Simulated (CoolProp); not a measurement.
A single-stage vapour-compression cycle with the fluid: evaporating at 313.15 K (dew point), condensing at 375.15 K (bubble point), superheat 2 K, subcooling 5 K, compressor efficiency 0.85, no pressure losses. The same conditions are run with several fluids, on thermodynamics alone (safety and materials aside).

Model: reference Helmholtz-energy equation of state of each fluid (acetone: Lemmon 2006; n-hexane: Thol 2019; R245fa: Akasaka 2015; R365MFC: Lemmon 2016; the fluoroketone C6F12O (FK-5-1-12): McLinden 2015; R113: Marx 1992), in CoolProp.

| fluid | cooling COP | pressure ratio | discharge temperature (K) | refrigerating effect (kJ/kg) | volumetric capacity (kJ/m³) |
|---|---|---|---|---|---|
| acetone | 3.65 | (withheld) | (withheld) | 392 | 510 |
| n-hexane | (withheld) | 6.96 | 375.2 | 218 | 274 |
| R245fa | 2.95 | 5.28 | 375.1 | 102 | 1410 |
| R365MFC | (withheld) | 6.12 | 375.1 | 106 | 631 |
| the fluoroketone C6F12O (FK-5-1-12) | 1.91 | 6.42 | 375.2 | 27.0 | (withheld) |
| R113 | 3.28 | 5.85 | 375.2 | 93.0 | 538 |

### Question
Some entries are withheld; supply them.

### Answer

- acetone, pressure ratio: 6.92
- acetone, discharge temperature (K): 397.6
- n-hexane, cooling COP: 3.23
- R365MFC, cooling COP: 3.03
- the fluoroketone C6F12O (FK-5-1-12), volumetric capacity (kJ/m³): 251

The compression ends wet for: n-hexane; R245fa; R365MFC; the fluoroketone C6F12O (FK-5-1-12); R113.
